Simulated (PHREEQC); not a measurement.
Part of a PHREEQC output (ion-association model, phreeqc.dat) (species under 1e-09 mol/kgw left out):

```
Initial solution 1.

-----------------------------Solution composition------------------------------

	Elements           Molality       Moles

	Cu(2)             1.800e-02   1.800e-02
	S(6)              3.300e-02   3.300e-02

----------------------------Description of solution----------------------------

                                       pH  =   1.812      Charge balance
                                       pe  =   4.000
    Specific Conductance (µS/cm,  25°C)  = 8649
                        Density (g/cm³)  =   1.00089
                               Volume (L)  =   1.00345
                        Activity of water  =   0.999
                 Ionic strength (mol/kgw)  =   6.775e-02
                       Mass of water (kg)  =   1.000e+00
                 Total alkalinity (eq/kg)  =  -3.000e-02
                       Temperature (°C)  =  25.00
                  Electrical balance (eq)  =   1.296e-10
 Percent error, 100*(Cat-|An|)/(Cat+|An|)  =   0.00
                               Iterations  =   8
                                  Total H  = 1.110424e+02
                                  Total O  = 5.563822e+01

----------------------------Distribution of species----------------------------

                                               Log       Log       Log    mole V
   Species          Molality    Activity  Molality  Activity     Gamma  cm³/mol

   H+              1.832e-02   1.541e-02    -1.737    -1.812    -0.075      0.00
   H2O             5.551e+01   9.989e-01     1.744    -0.000     0.000     18.07
Cu(2)         1.800e-02
   Cu+2            1.153e-02   5.138e-03    -1.938    -2.289    -0.351    -26.05
   CuSO4           6.471e-03   6.573e-03    -2.189    -2.182     0.007     13.09
   CuOH+           4.182e-09   3.330e-09    -8.379    -8.477    -0.099     (0)
S(6)          3.300e-02
   SO4-2           1.485e-02   6.265e-03    -1.828    -2.203    -0.375     15.38
   HSO4-           1.168e-02   9.388e-03    -1.932    -2.027    -0.095     40.49
   CuSO4           6.471e-03   6.573e-03    -2.189    -2.182     0.007     13.09

------------------------------Saturation indices-------------------------------

  Phase               SI** log IAP   log K(298 K,   1 atm)

  H2(g)           -11.67    -14.77   -3.10  H2
  H2O(g)           -1.50     -0.00    1.50  H2O
  O2(g)           -59.94    -62.83   -2.89  O2

**For a gas, SI = log10(fugacity). Fugacity = pressure * phi / 1 atm.
  For ideal gases, phi = 1.
```

What share of the S does its main species hold, and what mean charge does dissolved S carry?

SO4-2 holds 45 % of the S; over all its species the charge per S is -1.25.

No solid was allowed to form. Rows of some solids may be left out of the saturation table. The pe isn't typed and stays at its default of 4, so the indices of metals, sulfur and redox gases mean little.
